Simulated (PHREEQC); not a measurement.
A solution holds 60.5 mmol/kgw NaHCO3, 0.047 mmol/kgw Na2HPO4 and 140 mmol/kgw NaCl, at 45 °C. Closed to the air; pH follows from the charge balance.

The numbers come from PHREEQC with the ion-association model, wateq4f.dat.

Precipitation was switched off in this run.

Task: Estimate the pH, activity of water, ionic strength.

Result: pH 7.68; activity of water 0.993; ionic strength 0.197 mol/kgw.

Task: In which forms is C present?

Result: HCO3- 90 %, NaHCO3 5.2 %, CO2 2.6 %, NaCO3- 1.9 %, CO3-2 0.7 % of the C.

Complexes and solids missing from the database can't appear. H3PO4, which wateq4f.dat lacks, is added to it with the constant of phreeqc.dat. Constants without temperature data keep their 25 °C values here.
